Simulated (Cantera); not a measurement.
Standard-state values (1 bar) from the NASA 1993 polynomials, evaluated with Cantera. Values are per mole of reaction as written; species without (g) are pure solids or liquids, kept so even where they would boil at 1 bar.

Q: Between 300 and 1525 K, where is each reaction favourable under standard conditions?
- 2 Cs(g) + H2O2(g) → 2 CsOH

A: 
- 2 Cs(g) + H2O2(g) → 2 CsOH: ΔG° is -734 kJ at 300 K and -385 kJ at 1525 K; it stays negative (K > 1). ΔH° is -752 kJ and ΔS° -241 J/K at 1525 K.
